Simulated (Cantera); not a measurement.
# Reactions in the system Cr-H-N-O

Cantera with NASA thermochemical tables; ideal gases at 1 bar, condensed phases pure. Values are per mole of reaction as written; species without (g) are pure solids or liquids, kept so even where they would boil at 1 bar.

3 NO(g) + CrN + 6 H2(g) → CrO3(g) + 4 NH3(g)

```json
[
 {"T (K)": "300", "ΔH° (kJ)": "-633.4", "ΔS° (J/K)": "-417.0", "ΔG° (kJ)": "-508.3", "log10 K": "88.50"},
 {"T (K)": "450", "ΔH° (kJ)": "-648.6", "ΔS° (J/K)": "-458.4", "ΔG° (kJ)": "-442.3", "log10 K": "51.34"},
 {"T (K)": "525", "ΔH° (kJ)": "-654.7", "ΔS° (J/K)": "-471.0", "ΔG° (kJ)": "-407.4", "log10 K": "40.53"},
 {"T (K)": "600", "ΔH° (kJ)": "-660.0", "ΔS° (J/K)": "-480.5", "ΔG° (kJ)": "-371.7", "log10 K": "32.36"},
 {"T (K)": "675", "ΔH° (kJ)": "-664.6", "ΔS° (J/K)": "-487.7", "ΔG° (kJ)": "-335.4", "log10 K": "25.95"},
 {"T (K)": "750", "ΔH° (kJ)": "-668.6", "ΔS° (J/K)": "-493.4", "ΔG° (kJ)": "-298.6", "log10 K": "20.79"},
 {"T (K)": "825", "ΔH° (kJ)": "-672.2", "ΔS° (J/K)": "-497.9", "ΔG° (kJ)": "-261.4", "log10 K": "16.55"},
 {"T (K)": "900", "ΔH° (kJ)": "-675.3", "ΔS° (J/K)": "-501.6", "ΔG° (kJ)": "-223.9", "log10 K": "13.00"}
]
```
